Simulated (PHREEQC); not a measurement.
Synthetic water in mg/kgw, 25 °C, pH 8.08, pe 8.9:

| constituent | mg/kgw |
|---|---|
| Na | 5510 |
| K | 567 |
| Ca | 652 |
| Mg | 1250 |
| Cl | 13300 |
| S(6) as SO4 | 27.9 |
| Alkalinity as HCO3 | 5.79 |
| Ba | 2.75 |
| O(0) (dissolved oxygen) | 8.32 |
| Br | 311 |

Valence states are taken as typed.

All values are PHREEQC results (ion-association model, wateq4f.dat), not measurements.

Problem. The ionic strength comes out as 0.452 mol/kgw. What activity coefficients do KSO4-, CaHCO3+, Ca+2, Mg+2, K+ get?

Solution. KSO4- 0.70, CaHCO3+ 0.71, Ca+2 0.26, Mg+2 0.30, K+ 0.65.

This is a speciation only: nothing precipitates in the calculation. Examples of supersaturated solids here: Barite. Others may be too.
